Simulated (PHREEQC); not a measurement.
0.02 mol of Quartz (SiO2) reacts with 1 kg of water at 80 °C by the database's rate law, with 59 m² per mol, salt factor 1. Oxygen is held at 0.21 atm. CO2 is held at log p = -1.5 (atm). No other solid was allowed to form.

The numbers come from PHREEQC with the ion-association model, phreeqc.dat.

```csv
time (s),pH,dissolved Si (mol/kgw),SI of Quartz
3.12e7,4.87,0.000174,-0.46
6.25e7,4.87,0.000287,-0.24
9.38e7,4.87,0.000362,-0.14
1.56e8,4.87,0.000443,-0.06
1.88e8,4.87,0.000464,-0.04
2.19e8,4.87,0.000478,-0.02
2.81e8,4.87,0.000493,-0.01
3.12e8,4.87,0.000497,-0.01
3.44e8,4.87,0.000500,0.00
3.75e8,4.87,0.000502,0.00
4.06e8,4.87,0.000503,0.00
4.69e8,4.87,0.000504,0.00
5.00e8,4.87,0.000504,0.00
```

Complexes and solids missing from the database can't appear. Constants without temperature data keep their 25 °C values here.
